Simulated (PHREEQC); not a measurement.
PHREEQC input (ion-association model, wateq4f.dat):

```
SOLUTION_SPECIES
  PO4-3 + 3H+ = H3PO4  # constants of phreeqc.dat
    -log_k 21.721
    -delta_h -10.1 kJ
SOLUTION 1
  temp 25
  units mmol/kgw
  pH 7 charge
  F 0.02
  P 0.25
  Na 0.5034
  Cl 0.0034
END
```

Output (species under 1e-08 mol/kgw left out):

```
Initial solution 1.

-----------------------------Solution composition------------------------------

	Elements           Molality       Moles

	Cl                3.400e-06   3.400e-06
	F                 2.000e-05   2.000e-05
	Na                5.034e-04   5.034e-04
	P                 2.500e-04   2.500e-04

----------------------------Description of solution----------------------------

                                       pH  =   8.191      Charge balance
                                       pe  =   4.000
                        Activity of water  =   1.000
                 Ionic strength (mol/kgw)  =   7.314e-04
                       Mass of water (kg)  =   1.000e+00
                 Total alkalinity (eq/kg)  =   2.300e-04
                       Temperature (°C)  =  25.00
                  Electrical balance (eq)  =  -9.619e-18
 Percent error, 100*(Cat-|An|)/(Cat+|An|)  =  -0.00
                               Iterations  =   7
                                  Total H  = 1.110127e+02
                                  Total O  = 5.550722e+01

----------------------------Distribution of species----------------------------

                                               Log       Log       Log    mole V
   Species          Molality    Activity  Molality  Activity     Gamma  cm³/mol

   OH-             1.602e-06   1.554e-06    -5.795    -5.809    -0.013     (0)
   H2O             5.551e+01   1.000e+00     1.744    -0.000     0.000     18.07
Cl            3.400e-06
   Cl-             3.400e-06   3.297e-06    -5.469    -5.482    -0.013     (0)
F             2.000e-05
   F-              1.999e-05   1.939e-05    -4.699    -4.712    -0.013     (0)
Na            5.034e-04
   Na+             5.032e-04   4.881e-04    -3.298    -3.312    -0.013     (0)
   NaHPO4-         1.982e-07   1.923e-07    -6.703    -6.716    -0.013     (0)
P             2.500e-04
   HPO4-2          2.282e-04   2.020e-04    -3.642    -3.695    -0.053     (0)
   H2PO4-          2.161e-05   2.097e-05    -4.665    -4.678    -0.013     (0)
   NaHPO4-         1.982e-07   1.923e-07    -6.703    -6.716    -0.013     (0)
   PO4-3           1.858e-08   1.413e-08    -7.731    -7.850    -0.119     (0)

------------------------------Saturation indices-------------------------------

  Phase               SI** log IAP   log K(298 K,   1 atm)

  H2(g)           -24.38    -27.53   -3.15  H2
  H2O(g)           -1.51     -0.00    1.51  H2O
  Halite          -10.38     -8.79    1.58  NaCl
  O2(g)           -34.42    -37.32   -2.89  O2

**For a gas, SI = log10(fugacity). Fugacity = pressure * phi / 1 atm.
  For ideal gases, phi = 1.
```

This is a speciation only: nothing precipitates in the calculation. H3PO4, which wateq4f.dat lacks, is added to it with the constant of phreeqc.dat. Rows of some solids may be left out of the saturation table. The pe isn't typed and stays at its default of 4, so the indices of metals, sulfur and redox gases mean little.
